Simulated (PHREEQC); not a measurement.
Na2HPO4 is added in steps, without added water, to 1 kg of water holding 1.7 mmol/kgw NiSO4, 18 mmol/kgw NaF and 0.1 mmol/kgw NaCl, at 20 °C. Oxygen alone is held at its pressure in air (log pO2 = -0.68). CO2 from the air is kept out. The run lets Ni(OH)2, Ni3(PO4)2, Ni4(OH)6SO4, Halite, Mirabilite, Morenosite precipitate or redissolve, and no other solid.

Base run: PHREEQC, ion-association model, wateq4f.dat. Each further column changes one thing. The table gives pH.

```csv
Na2HPO4 added (mol),base,0.0064 mol/kgw H2SO4 added,0.00024 mol/kgw TMAH added,NiSO4 left out,no solid may form
0,6.78,2.89,6.79,7.74,7.20
0.0054,7.44,3.32,7.57,9.30,8.75
0.0108,7.83,4.02,7.95,9.35,8.86
0.0135,7.94,5.47,8.05,9.36,8.90
0.0189,8.08,6.38,8.19,9.35,8.95
0.0243,8.18,6.73,8.29,9.34,8.98
0.0297,8.26,6.90,8.36,9.33,9.01
0.0351,8.32,7.02,8.42,9.32,9.03
0.0405,8.36,7.11,8.47,9.31,9.04
0.0432,8.39,7.15,8.49,9.30,9.05
0.0486,8.43,7.21,8.52,9.29,9.06
0.054,8.46,7.26,8.54,9.28,9.06
```

H3PO4, which wateq4f.dat lacks, is added to it with the constant of phreeqc.dat. The database has no phosphate complexes of Ni. The database's Ni(OH)2 is the aged solid; a fresh precipitate is more soluble. (CH3)4N+ isn't in the database: it is added as a free cation with an ion size of 4 Å. In at least one series the solution becomes supersaturated in solids that the run did not let form, among them Ni(OH)2, Ni3(PO4)2, Ni4(OH)6SO4. Solids allowed in the column 'NiSO4 left out': Halite.
